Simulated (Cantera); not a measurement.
An adiabatic, constant-volume homogeneous reactor starts with CH4 : O2 : N2 = 1 : 0.952 : 3.24 (molar parts), equivalence ratio 2.1, at 1600 K and 0.650 bar. Integrator tolerance rtol = 1e-08.

Computed with Cantera and GRI-Mech 3.0 (53 species, 325 reactions).

Task: What does this change do: constant pressure in place of constant volume?

Result: 
```
quantity                                                              before                                      after
---------------------------------  -----------------------------------------  -----------------------------------------
time of steepest temperature rise                                   0.735 ms                                   0.797 ms
temperature at 9.00 s                                                 2770 K                                     2547 K
equilibrium temperature                                               2770 K                                     2547 K
x(CH4) at 9.00 s                   1.49e-11 (gas-phase equilibrium 1.67e-11)  7.87e-12 (gas-phase equilibrium 8.83e-12)
x(O2) at 9.00 s                    0.000130 (gas-phase equilibrium 0.000130)    4.01e-5 (gas-phase equilibrium 4.01e-5)
x(H2O2) at 9.00 s                    1.93e-8 (gas-phase equilibrium 1.93e-8)    4.97e-9 (gas-phase equilibrium 4.97e-9)
x(H2O) at 9.00 s                         0.122 (gas-phase equilibrium 0.122)        0.125 (gas-phase equilibrium 0.125)
x(CH2O) at 9.00 s                    1.41e-8 (gas-phase equilibrium 1.41e-8)    6.82e-9 (gas-phase equilibrium 6.82e-9)
```

Task: What does this change do: 0.44 parts CO2 added?

Result: 
```tsv
quantity	before	after
time of steepest temperature rise	0.735 ms	0.830 ms
temperature at 9.00 s	2770 K	2671 K
equilibrium temperature	2770 K	2671 K
x(CH4) at 9.00 s	1.49e-11 (gas-phase equilibrium 1.67e-11)	6.45e-12 (gas-phase equilibrium 7.32e-12)
x(O2) at 9.00 s	0.000130 (gas-phase equilibrium 0.000130)	0.000204 (gas-phase equilibrium 0.000204)
x(H2O2) at 9.00 s	1.93e-8 (gas-phase equilibrium 1.93e-8)	2.57e-8 (gas-phase equilibrium 2.57e-8)
x(H2O) at 9.00 s	0.122 (gas-phase equilibrium 0.122)	0.159 (gas-phase equilibrium 0.159)
x(CH2O) at 9.00 s	1.41e-8 (gas-phase equilibrium 1.41e-8)	1.19e-8 (gas-phase equilibrium 1.19e-8)
```
